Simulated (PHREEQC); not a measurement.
PHREEQC input (ion-association model, phreeqc.dat):

```
SOLUTION 1
  temp 25
  units mmol/kgw
  pH 7 charge
  S(6) 75.8
  Fe(2) 4.5
  Mg 2.3
  Na 54
  C(4) 1 CO2(g) -2
END
```

Output (species under 1e-12 mol/kgw left out):

```
Initial solution 1.

-----------------------------Solution composition------------------------------

	Elements           Molality       Moles

	C(4)              3.300e-04   3.300e-04  Equilibrium with CO2(g)
	Fe(2)             4.500e-03   4.500e-03
	Mg                2.300e-03   2.300e-03
	Na                5.400e-02   5.400e-02
	S(6)              7.580e-02   7.580e-02

----------------------------Description of solution----------------------------

                                       pH  =   1.468      Charge balance
                                       pe  =   4.000
    Specific Conductance (µS/cm,  25°C)  = 19102
                        Density (g/cm³)  =   1.00385
                               Volume (L)  =   1.00506
                        Activity of water  =   0.997
                 Ionic strength (mol/kgw)  =   1.337e-01
                       Mass of water (kg)  =   1.000e+00
                 Total alkalinity (eq/kg)  =  -8.400e-02
                       Total CO2 (mol/kg)  =   3.300e-04
                       Temperature (°C)  =  25.00
                  Electrical balance (eq)  =   1.131e-11
 Percent error, 100*(Cat-|An|)/(Cat+|An|)  =   0.00
                               Iterations  =   9
                                  Total H  = 1.110964e+02
                                  Total O  = 5.581008e+01

----------------------------Distribution of species----------------------------

                                               Log       Log       Log    mole V
   Species          Molality    Activity  Molality  Activity     Gamma  cm³/mol

   H+              4.183e-02   3.403e-02    -1.379    -1.468    -0.090      0.00
   H2O             5.551e+01   9.971e-01     1.744    -0.001     0.000     18.07
C(4)          3.300e-04
   CO2             3.299e-04   3.403e-04    -3.482    -3.468     0.013     34.43
   HCO3-           5.753e-09   4.434e-09    -8.240    -8.353    -0.113     25.30
   (CO2)2          2.061e-09   2.125e-09    -8.686    -8.673     0.013     68.87
   FeHCO3+         5.343e-10   4.090e-10    -9.272    -9.388    -0.116     (0)
   NaHCO3          9.576e-11   9.875e-11   -10.019   -10.005     0.013      1.80
   MgHCO3+         3.296e-11   2.466e-11   -10.482   -10.608    -0.126      5.68
Fe(2)         4.500e-03
   Fe+2            2.503e-03   9.224e-04    -2.602    -3.035    -0.433    -21.38
   FeSO4           1.535e-03   1.583e-03    -2.814    -2.801     0.013     18.97
   FeHSO4+         4.625e-04   3.540e-04    -3.335    -3.451    -0.116     (0)
   FeHCO3+         5.343e-10   4.090e-10    -9.272    -9.388    -0.116     (0)
   FeOH+           1.118e-11   8.546e-12   -10.952   -11.068    -0.117     (0)
Mg            2.300e-03
   Mg+2            1.257e-03   4.754e-04    -2.901    -3.323    -0.422    -21.05
   MgSO4           1.043e-03   1.075e-03    -2.982    -2.968     0.013      5.84
   MgHCO3+         3.296e-11   2.466e-11   -10.482   -10.608    -0.126      5.68
Na            5.400e-02
   Na+             5.151e-02   3.961e-02    -1.288    -1.402    -0.114     -1.03
   NaSO4-          2.485e-03   1.915e-03    -2.605    -2.718    -0.113     16.78
   NaHCO3          9.576e-11   9.875e-11   -10.019   -10.005     0.013      1.80
S(6)          7.580e-02
   HSO4-           4.171e-02   3.193e-02    -1.380    -1.496    -0.116     40.58
   SO4-2           2.857e-02   9.649e-03    -1.544    -2.016    -0.471     15.77
   NaSO4-          2.485e-03   1.915e-03    -2.605    -2.718    -0.113     16.78
   FeSO4           1.535e-03   1.583e-03    -2.814    -2.801     0.013     18.97
   MgSO4           1.043e-03   1.075e-03    -2.982    -2.968     0.013      5.84
   FeHSO4+         4.625e-04   3.540e-04    -3.335    -3.451    -0.116     (0)

------------------------------Saturation indices-------------------------------

  Phase               SI** log IAP   log K(298 K,   1 atm)

  CO2(g)           -2.00     -3.47   -1.47  CO2	 Pressure   0.0 atm, phi 1.000
  H2(g)           -10.99    -14.09   -3.10  H2
  H2O(g)           -1.50     -0.00    1.50  H2O
  Melanterite      -2.85     -5.06   -2.21  FeSO4:7H2O
  O2(g)           -61.32    -64.21   -2.89  O2
  Siderite         -9.36    -20.25  -10.89  FeCO3

**For a gas, SI = log10(fugacity). Fugacity = pressure * phi / 1 atm.
  For ideal gases, phi = 1.
```

No solid was allowed to form. Rows of some solids may be left out of the saturation table. The pe isn't typed and stays at its default of 4, so the indices of metals, sulfur and redox gases mean little.
